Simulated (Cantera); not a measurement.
Feed: 1 mol FeS2, a varied amount of SO3, 3 mol N2, held at 1 atm.

These are equilibrium values from Cantera (NASA tables, ideal gas, pure condensed phases), not measurements of a reactor. Candidate condensed phases: Fe, FeO, FeS, FeSO4, FeS2, Fe2O3, Fe2(SO4)3, Fe3O4, S; 19 gas species. Metal and sulfide melt together well below either melting point, which pure phases cannot show. Mutual solubility and eutectic melting of coexisting phases are not modelled. The tables' stoichiometric FeO is somewhat more stable than real wüstite, so its field is too wide. FeO, FeS: taken at fixed stoichiometry. Rates play no part.

Stable condensed phases, one row left out:

```
T in °C \ n(SO3) in mol
         0.12 0.27 0.42 0.57 0.73 0.88    1  1.2  1.3  1.5  1.6
   1150     A    A    A    A    A    A    A    B    B    B    B
   1100     A    A    A    A    A    A    A    C    C    C    C
   1050     A    A    A    A    A    A    A    A    C    C    C
   1000     A    A    A    A    A    A    A    A    A    C    C
    950     A    A    A    A    A    A    A    A    A    C    C
    900     A    A    A    A    A    A    A    A    A    C    C
    850     A    A    A    A    A    A    A    A    A    A    C
    800     A    A    A    A    A    A    A    A    A    A    C
    750     A    A    A    A    A    A    A    A    A    A    A
    650     D    D    D    D    D    D    D    D    D    A    A
    600     D    D    D    E    E    E    E    E    E    E    E
```

A: FeS; B: FeO + FeS; C: FeS + Fe3O4; D: FeS + FeS2; E: FeS2 + Fe3O4.

Give the row for 700 °C.

0.12: FeS; 0.27: FeS; 0.42: FeS; 0.57: FeS; 0.73: FeS; 0.88: FeS; 1: FeS; 1.2: FeS; 1.3: FeS; 1.5: FeS; 1.6: FeS.
